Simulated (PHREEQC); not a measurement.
NaF is added in steps, without added water, to 1 kg of water holding 0.0051 mol/kgw H2SO4, 0.0025 mol/kgw NiSO4 and 8.4e-05 mol/kgw Fe2(SO4)3, at 25 °C. Oxygen alone is held at its pressure in air (log pO2 = -0.68). The system is closed to CO2. Solids allowed: Goethite, Ni(OH)2, Ni4(OH)6SO4, Jarosite-Na, Mirabilite, Morenosite. Others were left out.

Base run: PHREEQC, ion-association model, wateq4f.dat. Each further column changes one thing. The table gives Fe in solution (mol/kgw).

```csv
NaF added (mol),base,Debye-Hückel limiting law,metal-ligand complexes left out,Davies equation for every ion,all activity coefficients set to 1
0,1.79e-6,[?],[?],1.73e-6,[?]
0.0006825,1.51e-5,1.52e-5,1.48e-7,1.49e-5,[?]
0.001267,3.72e-5,3.73e-5,1.28e-7,3.67e-5,3.35e-5
0.00195,7.31e-5,7.29e-5,1.07e-7,7.23e-5,6.74e-5
0.002632,0.000117,0.000117,[?],0.000116,0.000110
0.003217,0.000160,0.000159,[?],0.000159,0.000152
0.0039,0.000168,0.000168,[?],0.000168,0.000168
```

Question: Complete the blanks.

Answer: 
- 0, Debye-Hückel limiting law: 1.64e-6
- 0, metal-ligand complexes left out: 1.74e-7
- 0, all activity coefficients set to 1: 2.29e-6
- 0.0006825, all activity coefficients set to 1: 1.34e-5
- 0.002632, metal-ligand complexes left out: 8.94e-8
- 0.003217, metal-ligand complexes left out: 7.61e-8
- 0.0039, metal-ligand complexes left out: 6.27e-8

Fluoro complexes past AlF4- and FeF3 are missing from the database.
